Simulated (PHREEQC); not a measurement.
2.2 g of hydrous ferric oxide (600 m²/g; 0.2 weak and 0.005 strong sites per Fe, Dzombak-Morel constants, diffuse double layer) in 1 kg of water with 0.3 mol/kgw of an inert sodium salt and 0.15 mmol/kgw Na2SO4, 0.015 mmol/kgw CdCl2 and 0.17 mmol/kgw MgCl2, at 25 °C; the pH is set by adding NaOH or the inert anion's acid. Oxygen alone is held at its pressure in air (log pO2 = -0.68). The system is closed to CO2. No solid was allowed to form.

Base run: PHREEQC, ion-association model, wateq4f.dat. Each further column changes one thing. The table gives S sorbed (%).

| pH | base | no electrostatic term (-no_edl) | background salt from 0.3 to 0.03 mol/kgw | oxide from 2.2 to 11 g/kgw | 0.0024 mol/kgw NaH2PO4 added |
|---|---|---|---|---|---|
| 4 | 97.0 | 0.3 | ___ | ___ | ___ |
| 5 | 93.3 | 0.3 | ___ | 98.8 | ___ |
| 5.5 | 86.0 | 0.3 | 99.2 | 97.3 | 3.7 |
| 6.5 | 39.2 | 0.3 | 83.0 | 77.4 | 0.2 |
| 7 | 14.2 | 0.4 | 47.1 | 45.3 | 0.1 |
| 8 | 0.8 | 0.4 | ___ | ___ | 0.0 |
| 9 | 0.0 | 0.2 | 0.0 | 0.1 | 0.0 |
| 9.5 | 0.0 | 0.1 | 0.0 | 0.0 | 0.0 |
| 10.5 | 0.0 | 0.0 | 0.0 | 0.0 | 0.0 |
| 11 | 0.0 | 0.0 | 0.0 | 0.0 | 0.0 |
| 12 | 0.0 | 0.0 | 0.0 | 0.0 | 0.0 |

**Question.** Some entries are withheld; supply them.

**Answer.** 
- 4, background salt from 0.3 to 0.03 mol/kgw: 100.0
- 4, oxide from 2.2 to 11 g/kgw: 99.5
- 4, 0.0024 mol/kgw NaH2PO4 added: 40.9
- 5, background salt from 0.3 to 0.03 mol/kgw: 99.8
- 5, 0.0024 mol/kgw NaH2PO4 added: 11.1
- 8, background salt from 0.3 to 0.03 mol/kgw: 2.3
- 8, oxide from 2.2 to 11 g/kgw: 3.3

 In at least one series the solution becomes supersaturated in solids that the run did not let form, among them Brucite, Cd(OH)2. H3PO4, which wateq4f.dat lacks, is added to it with the constant of phreeqc.dat. The database has no phosphate complexes of Cd.
